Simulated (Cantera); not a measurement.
Ignition delay

Mixture: 2.79 % C₂H₄, 20.4 % O₂, 76.8 % N₂, at 26300 Torr, adiabatic and at constant pressure. Ignition delay is the time to a rise of 400 K.

Cantera simulation using GRI-Mech 3.0 (53 species, 325 reactions); the numbers are that mechanism's predictions, not measurements. GRI-Mech 3.0 was tuned for natural gas; its chemistry of ethylene as a main component is partial and can be far from experiment. The pressure lies above the range GRI-Mech 3.0 was tuned for (to about 10 atm).

```csv
T0 (K),delay (ms)
1050,11.3
1150,2.84
1250,0.456
1350,0.0743
1450,0.0150
1550,0.00415
1650,0.00182
1750,0.00105
```

* **apparent activation energy between 1550 and 1750 K**: 150 kJ/mol
